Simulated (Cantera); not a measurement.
A closed system holds: 1 mol Si₃N₄, 0.0075 mol C, 2.7 mol N₂.

Method: chemical equilibrium by Gibbs-energy minimisation in Cantera with the NASA 1993 tables (ideal gas, pure condensed phases). Candidate condensed phases: C, Si, SiC, Si₃N₄; 20 gas species. Mutual solubility and eutectic melting of coexisting phases are not modelled. Kinetics and transport are ignored.

Problem. What condenses at these points (T in K, P in Pa): (2323, 1); (2323, 250000); (2173, 1); (2773, 250000); (2698, 4000); (2098, 1000000)?

Solution. 
| T (K) | P in Pa | condensed phases | Si condensed (%) |
|---|---|---|---|
| 2323 | 1 | gas only | 0.0 |
| 2323 | 250000 | Si + SiC | 99.9 |
| 2173 | 1 | gas only | 0.0 |
| 2773 | 250000 | Si | 97.0 |
| 2698 | 4000 | gas only | 0.0 |
| 2098 | 1000000 | SiC + Si₃N₄ | 100.0 |
